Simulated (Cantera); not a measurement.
**Gas-phase reforming**

An isothermal, constant-pressure homogeneous reactor starts with 57.8 % CH4, 42.2 % H2O, at 1375 K and 6.10 bar.

Cantera simulation using GRI-Mech 3.0 (53 species, 325 reactions); the numbers are that mechanism's predictions, not measurements. GRI-Mech 3.0 stops at C3 and has no aromatics, soot or wall deposition, so with more carbon than oxygen in the feed, carbon stays in small species such as C2H2 where larger ones or solid carbon would form.

```json
[
 {"t (s)": "2.00e-5", "x CH4": "0.578", "x H2O": "0.422", "x H2O2": "<1e-12", "x CH3": "3.07e-6", "x HO2": "<1e-12", "x CH2CO": "<1e-12", "x O": "<1e-12"},
 {"t (s)": "8.60e-5", "x CH4": "0.578", "x H2O": "0.422", "x H2O2": "<1e-12", "x CH3": "1.05e-5", "x HO2": "<1e-12", "x CH2CO": "<1e-12", "x O": "<1e-12"},
 {"t (s)": "0.000369", "x CH4": "0.578", "x H2O": "0.422", "x H2O2": "<1e-12", "x CH3": "1.45e-5", "x HO2": "<1e-12", "x CH2CO": "<1e-12", "x O": "<1e-12"},
 {"t (s)": "0.00159", "x CH4": "0.578", "x H2O": "0.422", "x H2O2": "<1e-12", "x CH3": "1.57e-5", "x HO2": "<1e-12", "x CH2CO": "<1e-12", "x O": "<1e-12"},
 {"t (s)": "0.00682", "x CH4": "0.577", "x H2O": "0.422", "x H2O2": "<1e-12", "x CH3": "1.95e-5", "x HO2": "<1e-12", "x CH2CO": "7.81e-11", "x O": "<1e-12"},
 {"t (s)": "0.0293", "x CH4": "0.572", "x H2O": "0.421", "x H2O2": "<1e-12", "x CH3": "2.50e-5", "x HO2": "<1e-12", "x CH2CO": "2.18e-8", "x O": "<1e-12"},
 {"t (s)": "0.126", "x CH4": "0.549", "x H2O": "0.416", "x H2O2": "<1e-12", "x CH3": "2.39e-5", "x HO2": "<1e-12", "x CH2CO": "1.35e-6", "x O": "<1e-12"},
 {"t (s)": "0.541", "x CH4": "0.471", "x H2O": "0.397", "x H2O2": "<1e-12", "x CH3": "2.00e-5", "x HO2": "<1e-12", "x CH2CO": "6.71e-6", "x O": "<1e-12"},
 {"t (s)": "2.33", "x CH4": "0.359", "x H2O": "0.369", "x H2O2": "<1e-12", "x CH3": "2.20e-5", "x HO2": "<1e-12", "x CH2CO": "9.77e-6", "x O": "<1e-12"},
 {"t (s)": "10.0", "x CH4": "0.360", "x H2O": "0.337", "x H2O2": "<1e-12", "x CH3": "2.14e-5", "x HO2": "<1e-12", "x CH2CO": "6.51e-6", "x O": "<1e-12"}
]
```
x: mole fraction; the columns are a selection and need not sum to one.

Equilibrium at this temperature and pressure: CH4 0.0850, H2O 0.000719, H2O2 <1e-12, CH3 2.86e-6, HO2 <1e-12, CH2CO 1.78e-7, O <1e-12 (gas phase only).
